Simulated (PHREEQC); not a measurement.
Brackish or sea water

Synthetic water in mg/L, 25 °C, pH 6.75, pe 0.2: Na 5650; K 79.6; Ca 474; Mg 161; Cl 9980; S(6) as SO4 696; Alkalinity as HCO3 0.000307; Li 1.82; Ba 1.38.

Valence states are taken as typed.

Computed with PHREEQC (ion-association model, phreeqc.dat).

Q: Give the saturation index SI = log(IAP/K) of Sylvite (KCl), Gypsum (CaSO4:2H2O), Barite (BaSO4), before anything precipitates. Which could form?

A: Sylvite -4.47; Gypsum -0.85; Barite +1.26. Supersaturated: Barite.
